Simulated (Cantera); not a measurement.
# Adiabatic ignition

An adiabatic, constant-volume homogeneous reactor starts with C2H4 : O2 : N2 = 1 : 1.5 : 5.64 (molar parts), at 1525 K and 19.0 bar.

Model: GRI-Mech 3.0 (53 species, 325 reactions), integrated in Cantera. GRI-Mech 3.0 was tuned for natural gas; its chemistry of ethylene as a main component is partial and can be far from experiment. The pressure lies above the range GRI-Mech 3.0 was tuned for (to about 10 atm). Above 3000 K some thermodynamic fits are extrapolated.

```csv
t (s),T (K),P (bar),x C2H4,x O2,x NO2,x H,x OH,x CO2,x H2O2
8.00e-6,3233,48.2,<1e-12,8.70e-5,8.31e-8,0.0151,0.00411,0.0167,1.25e-7
2.91e-5,3233,48.2,<1e-12,8.76e-5,7.69e-8,0.0151,0.00412,0.0167,1.25e-7
0.000106,3233,48.2,<1e-12,8.76e-5,7.67e-8,0.0151,0.00412,0.0167,1.25e-7
0.000386,3233,48.2,<1e-12,8.76e-5,7.67e-8,0.0151,0.00412,0.0167,1.25e-7
0.00141,3233,48.2,<1e-12,8.76e-5,7.67e-8,0.0151,0.00412,0.0167,1.25e-7
0.00512,3233,48.2,<1e-12,8.76e-5,7.67e-8,0.0151,0.00412,0.0167,1.25e-7
0.0186,3233,48.2,<1e-12,8.76e-5,7.67e-8,0.0151,0.00412,0.0167,1.25e-7
0.0679,3233,48.2,<1e-12,8.76e-5,7.67e-8,0.0151,0.00412,0.0167,1.25e-7
0.247,3233,48.2,<1e-12,8.76e-5,7.67e-8,0.0151,0.00412,0.0167,1.25e-7
0.900,3233,48.2,<1e-12,8.76e-5,7.67e-8,0.0151,0.00412,0.0167,1.25e-7
```
x: mole fraction; the columns are a selection and need not sum to one.

```
Quantity                                                            Result
---------------------------------  ---------------------------------------
time of steepest temperature rise                                  3.10 µs
temperature at 0.900 s                                              3233 K
equilibrium temperature                                             3233 K
x(C2H4) at 0.900 s                   <1e-12 (gas-phase equilibrium <1e-12)
x(O2) at 0.900 s                   8.76e-5 (gas-phase equilibrium 8.76e-5)
x(NO2) at 0.900 s                  7.67e-8 (gas-phase equilibrium 7.67e-8)
```
